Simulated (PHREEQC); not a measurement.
Part of a PHREEQC output (ion-association model, wateq4f.dat) (species under 1e-09 mol/kgw left out):

```
Initial solution 1.

-----------------------------Solution composition------------------------------

	Elements           Molality       Moles

	Cl                7.000e-03   7.000e-03
	Cu(2)             2.200e-03   2.200e-03
	Ni                3.400e-03   3.400e-03
	S(6)              5.600e-03   5.600e-03

----------------------------Description of solution----------------------------

                                       pH  =   2.285      Charge balance
                                       pe  =   4.000
                        Activity of water  =   1.000
                 Ionic strength (mol/kgw)  =   2.305e-02
                       Mass of water (kg)  =   1.000e+00
                 Total alkalinity (eq/kg)  =  -7.000e-03
                       Temperature (°C)  =  25.00
                  Electrical balance (eq)  =   1.432e-10
 Percent error, 100*(Cat-|An|)/(Cat+|An|)  =   0.00
                               Iterations  =   9
                                  Total H  = 1.110194e+02
                                  Total O  = 5.552862e+01

----------------------------Distribution of species----------------------------

                                               Log       Log       Log    mole V
   Species          Molality    Activity  Molality  Activity     Gamma  cm³/mol

   H+              5.861e-03   5.182e-03    -2.232    -2.285    -0.053      0.00
   H2O             5.551e+01   9.996e-01     1.744    -0.000     0.000     18.07
Cl            7.000e-03
   Cl-             6.953e-03   5.978e-03    -2.158    -2.223    -0.066     (0)
   NiCl+           2.694e-05   2.326e-05    -4.570    -4.633    -0.064     (0)
   CuCl+           1.913e-05   1.649e-05    -4.718    -4.783    -0.065     (0)
   NiCl2           5.022e-07   5.049e-07    -6.299    -6.297     0.002     (0)
   CuCl2           5.265e-08   5.293e-08    -7.279    -7.276     0.002     (0)
Cu(2)         2.200e-03
   Cu+2            1.774e-03   1.025e-03    -2.751    -2.989    -0.238     (0)
   CuSO4           4.067e-04   4.089e-04    -3.391    -3.388     0.002     (0)
   CuCl+           1.913e-05   1.649e-05    -4.718    -4.783    -0.065     (0)
   CuCl2           5.265e-08   5.293e-08    -7.279    -7.276     0.002     (0)
   CuOH+           2.293e-09   1.976e-09    -8.640    -8.704    -0.065     (0)
Ni            3.400e-03
   Ni+2            2.785e-03   1.549e-03    -2.555    -2.810    -0.255     (0)
   NiSO4           5.872e-04   5.904e-04    -3.231    -3.229     0.002     (0)
   NiCl+           2.694e-05   2.326e-05    -4.570    -4.633    -0.064     (0)
   NiCl2           5.022e-07   5.049e-07    -6.299    -6.297     0.002     (0)
   Ni(SO4)2-2      1.114e-07   6.197e-08    -6.953    -7.208    -0.255     (0)
S(6)          5.600e-03
   SO4-2           3.467e-03   1.955e-03    -2.460    -2.709    -0.249     (0)
   HSO4-           1.139e-03   9.848e-04    -2.943    -3.007    -0.063     (0)
   NiSO4           5.872e-04   5.904e-04    -3.231    -3.229     0.002     (0)
   CuSO4           4.067e-04   4.089e-04    -3.391    -3.388     0.002     (0)
   Ni(SO4)2-2      1.114e-07   6.197e-08    -6.953    -7.208    -0.255     (0)

------------------------------Saturation indices-------------------------------

  Phase               SI** log IAP   log K(298 K,   1 atm)

  Antlerite       -10.83     -2.54    8.29  Cu3(OH)4SO4
  Atacamite        -8.69     -1.35    7.34  Cu2(OH)3Cl
  Brochantite     -16.29     -0.95   15.34  Cu4(OH)6SO4
  Bunsenite       -10.69      1.76   12.45  NiO
  Chalcanthite     -3.06     -5.70   -2.64  CuSO4:5H2O
  Cu(OH)2          -7.06      1.58    8.64  Cu(OH)2
  CuOCuSO4        -15.65     -4.12   11.53  CuO:CuSO4
  CuSO4            -8.71     -5.70    3.01  CuSO4
  H2(g)           -12.57    -15.72   -3.15  H2
  H2O(g)           -1.51     -0.00    1.51  H2O
  Langite         -17.74     -0.95   16.79  Cu4(OH)6SO4:H2O
  Melanothallite  -11.17     -7.44    3.73  CuCl2
  Morenosite       -3.16     -5.52   -2.36  NiSO4:7H2O
  Ni(OH)2          -9.04      1.76   10.80  Ni(OH)2
  Ni4(OH)6SO4     -32.24     -0.24   32.00  Ni4(OH)6SO4
  O2(g)           -58.05    -60.94   -2.89  O2
  Retgersite       -3.48     -5.52   -2.04  NiSO4:6H2O
  Tenorite         -6.04      1.58    7.62  CuO

**For a gas, SI = log10(fugacity). Fugacity = pressure * phi / 1 atm.
  For ideal gases, phi = 1.
```

Task: What share of the Cu does its main species hold, and what mean charge does dissolved Cu carry?

Result: Cu+2 holds 81 % of the Cu; over all its species the charge per Cu is 1.62.

This is a speciation only: nothing precipitates in the calculation. Rows of some solids may be left out of the saturation table. The pe isn't typed and stays at its default of 4, so the indices of metals, sulfur and redox gases mean little.
